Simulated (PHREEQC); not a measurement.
PHREEQC input (ion-association model, phreeqc.dat):

```
SOLUTION 1
  temp 25
  units mol/kgw
  pH 7 charge
  Cl 1.028
  Li 0.028
  S(6) 0.00078
  Na 0.00156
END
```

Output (species under 1e-08 mol/kgw left out):

```
Initial solution 1.

-----------------------------Solution composition------------------------------

	Elements           Molality       Moles

	Cl                1.028e+00   1.028e+00
	Li                2.800e-02   2.800e-02
	Na                1.560e-03   1.560e-03
	S(6)              7.800e-04   7.800e-04

----------------------------Description of solution----------------------------

                                       pH  =   0.130      Charge balance
                                       pe  =   4.000
    Specific Conductance (µS/cm,  25°C)  = 269438
                        Density (g/cm³)  =   1.01495
                               Volume (L)  =   1.02247
                        Activity of water  =   0.965
                 Ionic strength (mol/kgw)  =   1.029e+00
                       Mass of water (kg)  =   1.000e+00
                 Total alkalinity (eq/kg)  =  -1.000e+00
                       Temperature (°C)  =  25.00
                  Electrical balance (eq)  =   2.517e-14
 Percent error, 100*(Cat-|An|)/(Cat+|An|)  =   0.00
                               Iterations  =  11
                                  Total H  = 1.120124e+02
                                  Total O  = 5.550934e+01

----------------------------Distribution of species----------------------------

                                               Log       Log       Log    mole V
   Species          Molality    Activity  Molality  Activity     Gamma  cm³/mol

   H+              9.993e-01   7.418e-01    -0.000    -0.130    -0.129      0.00
   H2O             5.551e+01   9.650e-01     1.744    -0.015     0.000     18.07
Cl            1.028e+00
   Cl-             1.028e+00   6.242e-01     0.012    -0.205    -0.217     18.96
Li            2.800e-02
   Li+             2.800e-02   1.882e-02    -1.553    -1.725    -0.172     -0.56
   LiSO4-          1.029e-06   6.581e-07    -5.988    -6.182    -0.194     (0)
Na            1.560e-03
   Na+             1.560e-03   1.143e-03    -2.807    -2.942    -0.135     -0.29
   NaSO4-          7.025e-08   4.590e-08    -7.153    -7.338    -0.185     23.13
S(6)          7.800e-04
   HSO4-           7.263e-04   5.777e-04    -3.139    -3.238    -0.099     41.12
   SO4-2           5.260e-05   8.010e-06    -4.279    -5.096    -0.817     18.22
   LiSO4-          1.029e-06   6.581e-07    -5.988    -6.182    -0.194     (0)
   NaSO4-          7.025e-08   4.590e-08    -7.153    -7.338    -0.185     23.13

------------------------------Saturation indices-------------------------------

  Phase               SI** log IAP   log K(298 K,   1 atm)

  H2(g)            -8.31    -11.41   -3.10  H2
  H2O(g)           -1.52     -0.02    1.50  H2O
  Halite           -4.72     -3.15    1.57  NaCl
  O2(g)           -66.70    -69.59   -2.89  O2

**For a gas, SI = log10(fugacity). Fugacity = pressure * phi / 1 atm.
  For ideal gases, phi = 1.
```

This is a speciation only: nothing precipitates in the calculation. Ionic strength above about 0.7 mol/kgw puts this run outside the model's range. Species that the database lacks are ignored. Rows of some solids may be left out of the saturation table. The pe isn't typed and stays at its default of 4, so the indices of metals, sulfur and redox gases mean little.
